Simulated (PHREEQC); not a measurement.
Part of a PHREEQC output (ion-association model, wateq4f.dat) (species under 1e-09 mol/kgw left out):

```
Initial solution 1.

-----------------------------Solution composition------------------------------

	Elements           Molality       Moles

	B                 6.600e-02   6.600e-02
	C(4)              3.025e-02   3.025e-02  Equilibrium with CO2(g)
	Cu(2)             1.500e-01   1.500e-01
	F                 2.640e-01   2.640e-01
	N(5)              3.000e-01   3.000e-01

----------------------------Description of solution----------------------------

                                       pH  =   1.310      Charge balance
                                       pe  =   4.000
                        Activity of water  =   0.989
                 Ionic strength (mol/kgw)  =   5.139e-01
                       Mass of water (kg)  =   1.000e+00
                 Total alkalinity (eq/kg)  =  -2.640e-01
                       Total CO2 (mol/kg)  =   3.025e-02
                       Temperature (°C)  =  25.00
                  Electrical balance (eq)  =   1.488e-11
 Percent error, 100*(Cat-|An|)/(Cat+|An|)  =   0.00
                               Iterations  =  12
                                  Total H  = 1.110967e+02
                                  Total O  = 5.647584e+01

----------------------------Distribution of species----------------------------

                                               Log       Log       Log    mole V
   Species          Molality    Activity  Molality  Activity     Gamma  cm³/mol

   H+              6.417e-02   4.900e-02    -1.193    -1.310    -0.117      0.00
   H2O             5.551e+01   9.894e-01     1.744    -0.005     0.000     18.07
B             6.600e-02
   BF4-            6.160e-02   3.626e-02    -1.210    -1.441    -0.230     (0)
   H3BO3           2.241e-03   2.522e-03    -2.650    -2.598     0.051     (0)
   BF3OH-          1.934e-03   1.138e-03    -2.714    -2.944    -0.230     (0)
   BF2(OH)2-       2.256e-04   1.328e-04    -3.647    -3.877    -0.230     (0)
   BF(OH)3-        2.693e-07   1.585e-07    -6.570    -6.800    -0.230     (0)
C(4)          3.025e-02
   CO2             3.025e-02   3.405e-02    -1.519    -1.468     0.051     (0)
   CuHCO3+         7.750e-06   5.688e-06    -5.111    -5.245    -0.134     (0)
   HCO3-           4.430e-07   3.058e-07    -6.354    -6.515    -0.161     (0)
Cu(2)         1.500e-01
   Cu+2            1.498e-01   3.711e-02    -0.824    -1.430    -0.606     (0)
   CuF+            1.453e-04   1.066e-04    -3.838    -3.972    -0.134     (0)
   CuHCO3+         7.750e-06   5.688e-06    -5.111    -5.245    -0.134     (0)
   CuOH+           1.156e-08   7.495e-09    -7.937    -8.125    -0.188     (0)
F             2.640e-01
   BF4-            6.160e-02   3.626e-02    -1.210    -1.441    -0.230     (0)
   HF              1.031e-02   1.160e-02    -1.987    -1.935     0.051     (0)
   BF3OH-          1.934e-03   1.138e-03    -2.714    -2.944    -0.230     (0)
   H2F2            3.116e-04   3.508e-04    -3.506    -3.455     0.051     (0)
   F-              2.505e-04   1.579e-04    -3.601    -3.802    -0.200     (0)
   BF2(OH)2-       2.256e-04   1.328e-04    -3.647    -3.877    -0.230     (0)
   CuF+            1.453e-04   1.066e-04    -3.838    -3.972    -0.134     (0)
   HF2-            1.115e-05   7.028e-06    -4.953    -5.153    -0.200     (0)
   BF(OH)3-        2.693e-07   1.585e-07    -6.570    -6.800    -0.230     (0)
N(5)          3.000e-01
   NO3-            3.000e-01   1.832e-01    -0.523    -0.737    -0.214     (0)

------------------------------Saturation indices-------------------------------

  Phase               SI** log IAP   log K(298 K,   1 atm)

  Azurite         -15.84    -12.09    3.75  Cu3(OH)2(CO3)2
  CO2(g)           -0.00     -1.47   -1.47  CO2
  Cu(OH)2          -7.46      1.18    8.64  Cu(OH)2
  Cu2(OH)3NO3      -8.92      0.32    9.24  Cu2(OH)3NO3
  CuCO3            -7.33    -16.96   -9.63  CuCO3
  CuF2             -8.41     -9.03   -0.62  CuF2
  CuF2:2H2O        -4.49     -9.04   -4.55  CuF2:2H2O
  H2(g)           -10.62    -13.77   -3.15  H2
  H2O(g)           -1.51     -0.00    1.51  H2O
  Malachite       -10.61     -5.46    5.15  Cu2(OH)2CO3
  O2(g)           -61.96    -64.85   -2.89  O2
  Tenorite         -6.44      1.18    7.62  CuO

**For a gas, SI = log10(fugacity). Fugacity = pressure * phi / 1 atm.
  For ideal gases, phi = 1.
```

Q: What share of the B does its main species hold, and what mean charge does dissolved B carry?

A: BF4- holds 93 % of the B; over all its species the charge per B is -0.97.

No solid was allowed to form. Real BF4- forms and hydrolyses slowly; the run takes it at equilibrium. Rows of some solids may be left out of the saturation table. The pe isn't typed and stays at its default of 4, so the indices of metals, sulfur and redox gases mean little.
